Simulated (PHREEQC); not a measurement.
PHREEQC input (ion-association model, wateq4f.dat):

```
SOLUTION 1
  temp 25
  units mol/kgw
  pH 7 charge
  F 0.0592
  N(-3) 0.0014
  Si 0.0094
  Cl 0.00035
END
```

Output (species under 1e-08 mol/kgw left out):

```
Initial solution 1.

-----------------------------Solution composition------------------------------

	Elements           Molality       Moles

	Cl                3.500e-04   3.500e-04
	F                 5.920e-02   5.920e-02
	N(-3)             1.400e-03   1.400e-03
	Si                9.400e-03   9.400e-03

----------------------------Description of solution----------------------------

                                       pH  =   1.823      Charge balance
                                       pe  =   4.000
                        Activity of water  =   0.999
                 Ionic strength (mol/kgw)  =   2.747e-02
                       Mass of water (kg)  =   1.000e+00
                 Total alkalinity (eq/kg)  =  -5.815e-02
                       Temperature (°C)  =  25.00
                  Electrical balance (eq)  =   4.478e-13
 Percent error, 100*(Cat-|An|)/(Cat+|An|)  =   0.00
                               Iterations  =  12
                                  Total H  = 1.110422e+02
                                  Total O  = 5.550802e+01

----------------------------Distribution of species----------------------------

                                               Log       Log       Log    mole V
   Species          Molality    Activity  Molality  Activity     Gamma  cm³/mol

   H+              1.712e-02   1.502e-02    -1.766    -1.823    -0.057      0.00
   H2O             5.551e+01   9.994e-01     1.744    -0.000     0.000     18.07
Cl            3.500e-04
   Cl-             3.500e-04   2.975e-04    -3.456    -3.527    -0.071     (0)
F             5.920e-02
   SiF6-2          8.949e-03   4.853e-03    -2.048    -2.314    -0.266     (0)
   HF              5.092e-03   5.124e-03    -2.293    -2.290     0.003     (0)
   F-              2.678e-04   2.274e-04    -3.572    -3.643    -0.071     (0)
   H2F2            6.799e-05   6.843e-05    -4.168    -4.165     0.003     (0)
   HF2-            5.265e-06   4.471e-06    -5.279    -5.350    -0.071     (0)
N(-3)         1.400e-03
   NH4+            1.400e-03   1.196e-03    -2.854    -2.922    -0.068     (0)
Si            9.400e-03
   SiF6-2          8.949e-03   4.853e-03    -2.048    -2.314    -0.266     (0)
   H4SiO4          4.510e-04   4.539e-04    -3.346    -3.343     0.003     (0)

------------------------------Saturation indices-------------------------------

  Phase               SI** log IAP   log K(298 K,   1 atm)

  Chalcedony        0.21     -3.34   -3.55  SiO2
  Cristobalite      0.24     -3.34   -3.59  SiO2
  H2(g)           -11.65    -14.80   -3.15  H2
  H2O(g)           -1.51     -0.00    1.51  H2O
  NH3(g)          -12.11    -10.34    1.77  NH3
  O2(g)           -59.90    -62.79   -2.89  O2
  Quartz            0.64     -3.34   -3.98  SiO2
  Silicagel        -0.32     -3.34   -3.02  SiO2
  SiO2(a)          -0.63     -3.34   -2.71  SiO2

**For a gas, SI = log10(fugacity). Fugacity = pressure * phi / 1 atm.
  For ideal gases, phi = 1.
```

Precipitation was switched off in this run. The solution is supersaturated, for example in Quartz (slow to form), Chalcedony (slow to form), so a real one may precipitate; this is no full list. Species that the database lacks are ignored. SiF6-2 is the database's only silicon fluoride. Rows of some solids may be left out of the saturation table. The pe isn't typed and stays at its default of 4, so the indices of metals, sulfur and redox gases mean little.
